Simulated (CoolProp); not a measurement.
A single-stage vapour-compression cycle with the fluid: evaporating at 293.15 K (dew point), condensing at 343.15 K (bubble point), superheat 2 K, subcooling 2 K, compressor efficiency 0.8, no pressure losses. The same conditions are run with several fluids, on thermodynamics alone (safety and materials aside).

The numbers come from the reference Helmholtz-energy equation of state of each fluid (carbonyl sulfide: Lemmon 2006; R142b: Lemmon 2006; R1234yf: Lemmon 2022; vinyl chloride: Thol 2022; n-butane: Bücker 2006; n-perfluorohexane: Gao 2022) in CoolProp.

Task: Rank carbonyl sulfide, R142b, R1234yf, vinyl chloride, n-butane, n-perfluorohexane by cooling COP, highest first.

Result: vinyl chloride (3.91), R142b (3.67), n-butane (3.65), carbonyl sulfide (3.48), R1234yf (2.95), n-perfluorohexane (2.92)

| fluid | pressure ratio | discharge temperature (K) | refrigerating effect (kJ/kg) | volumetric capacity (kJ/m³) |
|---|---|---|---|---|
| carbonyl sulfide | 3.00 | 386.9 | 181 | 5870 |
| R142b | 3.83 | 352.4 | 141 | 1820 |
| R1234yf | 3.45 | 347.0 | 79.3 | 2570 |
| vinyl chloride | 3.69 | 376.2 | 252 | 2340 |
| n-butane | 3.90 | 343.7 | 247 | 1300 |
| n-perfluorohexane | 6.53 | 343.1 | 44.3 | 146 |

The compression ends wet for: n-perfluorohexane.
